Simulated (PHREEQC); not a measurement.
PHREEQC input (ion-association model, phreeqc.dat):

```
SOLUTION 1
  temp 25
  units mol/kgw
  pH 7 charge
  C(4) 0.042
  Na 0.043
  F 0.001
  Cl 0.065
  K 0.065
END
```

Output (species under 1e-10 mol/kgw left out):

```
Initial solution 1.

-----------------------------Solution composition------------------------------

	Elements           Molality       Moles

	C(4)              4.200e-02   4.200e-02
	Cl                6.500e-02   6.500e-02
	F                 1.000e-03   1.000e-03
	K                 6.500e-02   6.500e-02
	Na                4.300e-02   4.300e-02

----------------------------Description of solution----------------------------

                                       pH  =   8.067      Charge balance
                                       pe  =   4.000
    Specific Conductance (µS/cm,  25°C)  = 11398
                        Density (g/cm³)  =   1.00264
                               Volume (L)  =   1.00575
                        Activity of water  =   0.996
                 Ionic strength (mol/kgw)  =   1.077e-01
                       Mass of water (kg)  =   1.000e+00
                 Total alkalinity (eq/kg)  =   4.200e-02
                       Total CO2 (mol/kg)  =   4.200e-02
                       Temperature (°C)  =  25.00
                  Electrical balance (eq)  =  -1.465e-12
 Percent error, 100*(Cat-|An|)/(Cat+|An|)  =  -0.00
                               Iterations  =   6
                                  Total H  = 1.110532e+02
                                  Total O  = 5.563162e+01

----------------------------Distribution of species----------------------------

                                               Log       Log       Log    mole V
   Species          Molality    Activity  Molality  Activity     Gamma  cm³/mol

   OH-             1.556e-06   1.176e-06    -5.808    -5.929    -0.122     -3.71
   H+              1.043e-08   8.573e-09    -7.982    -8.067    -0.085      0.00
   H2O             5.551e+01   9.963e-01     1.744    -0.002     0.000     18.07
C(4)          4.200e-02
   HCO3-           4.024e-02   3.154e-02    -1.395    -1.501    -0.106     25.21
   CO2             5.952e-04   6.101e-04    -3.225    -3.215     0.011     34.43
   NaHCO3          5.712e-04   5.855e-04    -3.243    -3.232     0.011      1.80
   CO3-2           4.572e-04   1.725e-04    -3.340    -3.763    -0.423     -4.10
   NaCO3-          1.365e-04   1.061e-04    -3.865    -3.974    -0.110     -0.25
   (CO2)2          6.666e-09   6.833e-09    -8.176    -8.165     0.011     68.87
Cl            6.500e-02
   Cl-             6.500e-02   4.948e-02    -1.187    -1.306    -0.118     18.35
F             1.000e-03
   F-              9.862e-04   7.454e-04    -3.006    -3.128    -0.122     -1.04
   NaF             1.381e-05   1.416e-05    -4.860    -4.849     0.011      7.26
   HF              9.349e-09   9.584e-09    -8.029    -8.018     0.011     12.50
K             6.500e-02
   K+              6.500e-02   4.932e-02    -1.187    -1.307    -0.120      9.25
Na            4.300e-02
   Na+             4.228e-02   3.301e-02    -1.374    -1.481    -0.107     -1.08
   NaHCO3          5.712e-04   5.855e-04    -3.243    -3.232     0.011      1.80
   NaCO3-          1.365e-04   1.061e-04    -3.865    -3.974    -0.110     -0.25
   NaF             1.381e-05   1.416e-05    -4.860    -4.849     0.011      7.26

------------------------------Saturation indices-------------------------------

  Phase               SI** log IAP   log K(298 K,   1 atm)

  CO2(g)           -1.75     -3.21   -1.47  CO2
  H2(g)           -24.18    -27.28   -3.10  H2
  H2O(g)           -1.50     -0.00    1.50  H2O
  Halite           -4.36     -2.79    1.57  NaCl
  O2(g)           -34.92    -37.82   -2.89  O2
  Sylvite          -3.51     -2.61    0.90  KCl

**For a gas, SI = log10(fugacity). Fugacity = pressure * phi / 1 atm.
  For ideal gases, phi = 1.
```

Precipitation was switched off in this run. Rows of some solids may be left out of the saturation table. The pe isn't typed and stays at its default of 4, so the indices of metals, sulfur and redox gases mean little.
